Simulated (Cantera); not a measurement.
A Cantera script and what it prints.

```python
import numpy as np
import cantera as ct

gas_names = """
    NO N2O VO2
""".split()
cond_names = """
    VO(s) VO(L)
""".split()


# ... load() reads the species with a 1 bar reference pressure and builds the phases ...
species = {s.name: s for s in load("nasa_gas.yaml", gas_names) + load("nasa_condensed.yaml", cond_names)}
# Each term lists the table entries of one substance; the one whose range holds T is used.
reactions = {
    'VO + 2 NO(g) = N2O(g) + VO2(g)':
        [(-1, ['VO(s)', 'VO(L)']), (-2, ['NO']), (1, ['N2O']), (1, ['VO2'])],
}


def pick(names, T):
    return next(species[n] for n in names if species[n].thermo.min_temp <= T <= species[n].thermo.max_temp)


results = []
for label, terms in reactions.items():
    print(label)
    print("     T/K   dH/kJ  dS/(J/K)   dG/kJ   log10 K")
    for T in [300, 1825, 1875, 1925, 1975, 2025, 2075, 2125, 2175, 2225, 2275, 2325]:
        used = [(nu, pick(names, T)) for nu, names in terms]
        dH = sum(nu * s.thermo.h(T) for nu, s in used) / 1e6
        dS = sum(nu * s.thermo.s(T) for nu, s in used) / 1e3
        dG = dH - T * dS / 1e3
        logK = -dG * 1e6 / (ct.gas_constant * T * np.log(10))
        results.append((label, T, dH, dS, dG, logK, [s.name for _, s in used]))
        print(f"{T:8g} {dH:8.1f} {dS:8.1f} {dG:8.1f} {logK:8.2f}")
```

Output:

```
VO + 2 NO(g) = N2O(g) + VO2(g)
     T/K   dH/kJ  dS/(J/K)   dG/kJ   log10 K
     300     98.2     24.6     90.8   -15.81
    1825     67.7     -9.7     85.3    -2.44
    1875     66.2    -10.5     85.8    -2.39
    1925     64.8    -11.2     86.4    -2.34
    1975     63.3    -12.0     87.0    -2.30
    2025     61.8    -12.7     87.6    -2.26
    2075      6.0    -39.8     88.5    -2.23
    2125      5.1    -40.2     90.5    -2.23
    2175      4.3    -40.6     92.6    -2.22
    2225      3.4    -41.0     94.6    -2.22
    2275      2.5    -41.4     96.7    -2.22
    2325      1.7    -41.7     98.7    -2.22
```

Standard-state values (1 bar) from the NASA 1993 polynomials, evaluated with Cantera. VO: taken at fixed stoichiometry. Condensed species are held in their standard states even where they would react or evaporate.
